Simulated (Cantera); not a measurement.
Standard-state values (1 bar) from the NASA 1993 polynomials, evaluated with Cantera. Values are per mole of reaction as written; species without (g) are pure solids or liquids, kept so even where they would boil at 1 bar. NbO: taken at fixed stoichiometry.

6 OH(g) + N₂O(g) + 7 NbO → 2 NH₃(g) + 7 NbO₂(g), with ΔH° = 1127.8 kJ and ΔS° = 650.5 J/K at 300 K.

**Question.** How far is the shortcut ΔG° ≈ ΔH°(300 K) − T·ΔS°(300 K) from the full temperature-dependent value at 873, 1073, 1273, 1473, 1673, 1873, 2073, 2273 K?

**Answer.** 
```json
[
 {"T (K)": "873", "shortcut (kJ)": "560.0", "full (kJ)": "600.7", "difference (kJ)": "-40.8", "difference in log10 K": "2.44", "condensed phases": "NbO(s)"},
 {"T (K)": "1073", "shortcut (kJ)": "429.9", "full (kJ)": "495.8", "difference (kJ)": "-65.9", "difference in log10 K": "3.21", "condensed phases": "NbO(s)"},
 {"T (K)": "1273", "shortcut (kJ)": "299.8", "full (kJ)": "394.6", "difference (kJ)": "-94.8", "difference in log10 K": "3.89", "condensed phases": "NbO(s)"},
 {"T (K)": "1473", "shortcut (kJ)": "169.7", "full (kJ)": "296.8", "difference (kJ)": "-127.1", "difference in log10 K": "4.51", "condensed phases": "NbO(s)"},
 {"T (K)": "1673", "shortcut (kJ)": "39.6", "full (kJ)": "202.2", "difference (kJ)": "-162.6", "difference in log10 K": "5.08", "condensed phases": "NbO(s)"},
 {"T (K)": "1873", "shortcut (kJ)": "-90.5", "full (kJ)": "110.7", "difference (kJ)": "-201.2", "difference in log10 K": "5.61", "condensed phases": "NbO(s)"},
 {"T (K)": "2073", "shortcut (kJ)": "-220.6", "full (kJ)": "22.2", "difference (kJ)": "-242.8", "difference in log10 K": "6.12", "condensed phases": "NbO(s)"},
 {"T (K)": "2273", "shortcut (kJ)": "-350.7", "full (kJ)": "-46.4", "difference (kJ)": "-304.3", "difference in log10 K": "6.99", "condensed phases": "NbO(l)"}
]
```
The shortcut ignores heat capacities and the phase changes listed.
